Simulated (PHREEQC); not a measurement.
Part of a PHREEQC output (ion-association model, wateq4f.dat) (species under 1e-09 mol/kgw left out):

```
Initial solution 1.

-----------------------------Solution composition------------------------------

	Elements           Molality       Moles

	Cl                2.400e-01   2.400e-01
	F                 1.600e-02   1.600e-02
	K                 2.400e-01   2.400e-01
	S(6)              2.200e-04   2.200e-04
	Zn                2.200e-04   2.200e-04

----------------------------Description of solution----------------------------

                                       pH  =   2.498      Charge balance
                                       pe  =   4.000
                        Activity of water  =   0.992
                 Ionic strength (mol/kgw)  =   2.447e-01
                       Mass of water (kg)  =   1.000e+00
                 Total alkalinity (eq/kg)  =  -1.600e-02
                       Temperature (°C)  =  20.00
                  Electrical balance (eq)  =  -3.152e-12
 Percent error, 100*(Cat-|An|)/(Cat+|An|)  =  -0.00
                               Iterations  =   7
                                  Total H  = 1.110284e+02
                                  Total O  = 5.550710e+01

----------------------------Distribution of species----------------------------

                                               Log       Log       Log    mole V
   Species          Molality    Activity  Molality  Activity     Gamma  cm³/mol

   H+              4.013e-03   3.175e-03    -2.396    -2.498    -0.102      0.00
   H2O             5.551e+01   9.915e-01     1.744    -0.004     0.000     18.05
Cl            2.400e-01
   Cl-             2.400e-01   1.676e-01    -0.620    -0.776    -0.156     (0)
   ZnCl+           2.913e-05   2.054e-05    -4.536    -4.688    -0.152     (0)
   ZnCl2           3.337e-06   3.530e-06    -5.477    -5.452     0.024     (0)
   ZnCl3-          9.131e-07   6.438e-07    -6.039    -6.191    -0.152     (0)
   ZnCl4-2         1.854e-07   5.193e-08    -6.732    -7.285    -0.553     (0)
F             1.600e-02
   HF              1.101e-02   1.165e-02    -1.958    -1.934     0.024     (0)
   F-              3.861e-03   2.673e-03    -2.413    -2.573    -0.160     (0)
   H2F2            3.992e-04   4.223e-04    -3.399    -3.374     0.024     (0)
   HF2-            1.654e-04   1.145e-04    -3.781    -3.941    -0.160     (0)
   ZnF+            2.724e-06   2.018e-06    -5.565    -5.695    -0.130     (0)
K             2.400e-01
   K+              2.399e-01   1.676e-01    -0.620    -0.776    -0.156     (0)
   KSO4-           5.842e-05   4.297e-05    -4.233    -4.367    -0.133     (0)
S(6)          2.200e-04
   SO4-2           1.457e-04   3.989e-05    -3.837    -4.399    -0.563     (0)
   KSO4-           5.842e-05   4.297e-05    -4.233    -4.367    -0.133     (0)
   HSO4-           1.544e-05   1.107e-05    -4.811    -4.956    -0.145     (0)
   ZnSO4           4.842e-07   5.123e-07    -6.315    -6.290     0.024     (0)
Zn            2.200e-04
   Zn+2            1.832e-04   5.698e-05    -3.737    -4.244    -0.507     (0)
   ZnCl+           2.913e-05   2.054e-05    -4.536    -4.688    -0.152     (0)
   ZnCl2           3.337e-06   3.530e-06    -5.477    -5.452     0.024     (0)
   ZnF+            2.724e-06   2.018e-06    -5.565    -5.695    -0.130     (0)
   ZnCl3-          9.131e-07   6.438e-07    -6.039    -6.191    -0.152     (0)
   ZnSO4           4.842e-07   5.123e-07    -6.315    -6.290     0.024     (0)
   ZnCl4-2         1.854e-07   5.193e-08    -6.732    -7.285    -0.553     (0)

------------------------------Saturation indices-------------------------------

  Phase               SI** log IAP   log K(293 K,   1 atm)

  Bianchite        -6.90     -8.67   -1.76  ZnSO4:6H2O
  Goslarite        -6.67     -8.67   -2.00  ZnSO4:7H2O
  H2(g)           -13.00    -16.12   -3.13  H2
  H2O(g)           -1.65     -0.00    1.64  H2O
  O2(g)           -58.93    -61.78   -2.85  O2
  Zincite(c)      -10.66      0.75   11.41  ZnO
  Zincosite       -11.89     -8.64    3.25  ZnSO4
  Zn(OH)2-a       -11.71      0.74   12.45  Zn(OH)2
  Zn(OH)2-b       -11.01      0.74   11.75  Zn(OH)2
  Zn(OH)2-c       -11.46      0.74   12.20  Zn(OH)2
  Zn(OH)2-e       -10.76      0.74   11.50  Zn(OH)2
  Zn(OH)2-g       -10.97      0.74   11.71  Zn(OH)2
  Zn2(OH)2SO4     -15.40     -7.90    7.50  Zn2(OH)2SO4
  Zn2(OH)3Cl      -16.98     -1.78   15.20  Zn2(OH)3Cl
  Zn3O(SO4)2      -36.33    -16.54   19.80  ZnO:2ZnSO4
  Zn4(OH)6SO4     -34.81     -6.41   28.40  Zn4(OH)6SO4
  Zn5(OH)8Cl2     -41.32     -2.82   38.50  Zn5(OH)8Cl2
  ZnCl2           -13.04     -5.80    7.25  ZnCl2
  ZnF2             -8.03     -9.39   -1.36  ZnF2
  ZnMetal         -38.46    -12.24   26.22  Zn
  ZnO(a)          -10.56      0.75   11.31  ZnO
  ZnSO4:H2O        -8.21     -8.65   -0.44  ZnSO4:H2O

**For a gas, SI = log10(fugacity). Fugacity = pressure * phi / 1 atm.
  For ideal gases, phi = 1.
```

### Question
What share of the S does its main species hold, and what mean charge does dissolved S carry?

### Answer
SO4-2 holds 66 % of the S; over all its species the charge per S is -1.66.

This is a speciation only: nothing precipitates in the calculation. Rows of some solids may be left out of the saturation table. The pe isn't typed and stays at its default of 4, so the indices of metals, sulfur and redox gases mean little.
